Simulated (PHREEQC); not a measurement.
Predominance of As at 10 °C: total As 6e-06 mol/kgw, in an inert sodium salt; pH is set by adding NaOH or an inert acid, and the ionic strength runs from 0.0010 to 0.12 mol/kgw over the map. No CO2 enters from the air. The second axis is pe, inside the stability field of water, with full redox equilibrium. Solids allowed: Arsenolite, As_native. Others were left out.  Each point names the form that holds most of the As.

Equilibrium calculation in PHREEQC: ion-association model, wateq4f.dat.

Problem. At pe = -1, how does the predominant form change with pH (grid from 2 to 13, step 1)?

Solution. As_native (solid) at pH 2 to 3; H3AsO3 (aq) at pH 4 to 7; HAsO4-2 at pH 8 to 11; AsO4-3 at pH 12 to 13.

Problem. At pe = 13, how does the predominant form change with pH (grid from 1 to 8, step 1)?

Solution. H3AsO4 (aq) at pH 1 to 2; H2AsO4- at pH 3 to 7; HAsO4-2 at pH 8.

Phases and species missing from the database can't appear, and slow reactions may keep a real system off this map. At this temperature some constants are extrapolated from 25 °C, and those without enthalpy data are left unchanged.
